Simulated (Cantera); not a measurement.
# Reactions in the system C-Cl-H-Ti

Standard-state values (1 bar) from the NASA 1993 polynomials, evaluated with Cantera. Values are per mole of reaction as written; species without (g) are pure solids or liquids, kept so even where they would boil at 1 bar. TiC: taken at fixed stoichiometry.

TiCl2 + 4 CH3(g) ⇌ 2 Cl(g) + TiC + 3 CH4(g)

```
T (K)  ΔH° (kJ)  ΔS° (J/K)  ΔG° (kJ)  log10 K
-----  --------  ---------  --------  -------
300      -237.5       50.1    -252.5    43.97
423      -241.9       37.8    -257.9    31.84
448      -242.6       36.0    -258.8    30.17
473      -243.4       34.4    -259.7    28.67
498      -244.0       33.0    -260.5    27.32
523      -244.7       31.8    -261.3    26.10
548      -245.3       30.7    -262.1    24.98
```

TiC + 8 CH3Cl(g) ⇌ CCl4(g) + TiCl4 + 4 C2H6(g)

```
T (K)  ΔH° (kJ)  ΔS° (J/K)  ΔG° (kJ)  log10 K
-----  --------  ---------  --------  -------
300      -395.4     -418.6    -269.8    46.97
423      -386.3     -393.2    -220.0    27.16
448      -384.5     -389.2    -210.2    24.50
473      -382.8     -385.5    -200.5    22.14
498      -381.1     -381.9    -190.9    20.02
523      -379.4     -378.6    -181.4    18.12
548      -377.7     -375.4    -172.0    16.39
```
